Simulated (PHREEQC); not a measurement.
PHREEQC input (ion-association model, phreeqc.dat):

```
SOLUTION 1
  temp 25
  units mmol/kgw
  pH 7 charge
END
USE solution 1
INCREMENTAL_REACTIONS true
KINETICS 1
  Quartz
    -formula SiO2
    -m0 0.91
    -parms 17 1
  -steps 500000 500000 500000 500000 500000 500000 500000 500000 500000 500000 500000 500000 500000 500000 500000 500000
  -cvode true
EQUILIBRIUM_PHASES 1
  O2(g) -0.68 10
SELECTED_OUTPUT 1
  -reset false
  -pH true
  -pe true
  -ionic_strength true
  -water true
  -kinetic_reactants Quartz
  -totals Si
  -molalities H+ H4SiO4 OH- O2 H3SiO4- H2SiO4-2
  -saturation_indices Quartz Chalcedony
PRINT
  -reset false
END
```

Selected output (columns that matter, 16 of 16 rows; time (s) added in front):

```
time (s)	pH	mu	Si	m_H+	m_H4SiO4	m_OH-	si_Quartz	si_Chalcedony	dk_Quartz
500000	6.9969	1.0076e-07	1.5693e-07	1.0076e-07	1.567e-07	1.0053e-07	-2.8245	-3.2536	-1.5693e-07
1e+06	6.9964	1.0087e-07	3.1363e-07	1.0087e-07	3.1317e-07	1.0041e-07	-2.5238	-2.9529	-1.567e-07
1.5e+06	6.9959	1.0099e-07	4.7009e-07	1.0099e-07	4.6941e-07	1.003e-07	-2.348	-2.7771	-1.5646e-07
2e+06	6.9954	1.011e-07	6.2632e-07	1.011e-07	6.2541e-07	1.0019e-07	-2.2234	-2.6525	-1.5623e-07
2.5e+06	6.9949	1.0121e-07	7.8231e-07	1.0121e-07	7.8117e-07	1.0008e-07	-2.1268	-2.5559	-1.5599e-07
3e+06	6.9944	1.0133e-07	9.3807e-07	1.0133e-07	9.3671e-07	9.9964e-08	-2.048	-2.477	-1.5576e-07
3.5e+06	6.9939	1.0144e-07	1.0936e-06	1.0144e-07	1.092e-06	9.9852e-08	-1.9814	-2.4104	-1.5553e-07
4e+06	6.9935	1.0155e-07	1.2489e-06	1.0155e-07	1.2471e-06	9.9742e-08	-1.9237	-2.3528	-1.5529e-07
4.5e+06	6.993	1.0167e-07	1.404e-06	1.0167e-07	1.4019e-06	9.9631e-08	-1.8729	-2.3019	-1.5506e-07
5e+06	6.9925	1.0178e-07	1.5588e-06	1.0178e-07	1.5565e-06	9.9522e-08	-1.8274	-2.2565	-1.5483e-07
5.5e+06	6.992	1.0189e-07	1.7134e-06	1.0189e-07	1.7109e-06	9.9412e-08	-1.7864	-2.2154	-1.546e-07
6e+06	6.9916	1.02e-07	1.8677e-06	1.02e-07	1.865e-06	9.9304e-08	-1.7489	-2.178	-1.5436e-07
6.5e+06	6.9911	1.0211e-07	2.0219e-06	1.0211e-07	2.019e-06	9.9195e-08	-1.7145	-2.1435	-1.5413e-07
7e+06	6.9906	1.0222e-07	2.1758e-06	1.0222e-07	2.1726e-06	9.9088e-08	-1.6826	-2.1117	-1.539e-07
7.5e+06	6.9901	1.0233e-07	2.3294e-06	1.0233e-07	2.3261e-06	9.8981e-08	-1.653	-2.082	-1.5367e-07
8e+06	6.9897	1.0245e-07	2.4829e-06	1.0245e-07	2.4793e-06	9.8874e-08	-1.6253	-2.0543	-1.5344e-07
```

Complexes and solids missing from the database can't appear.
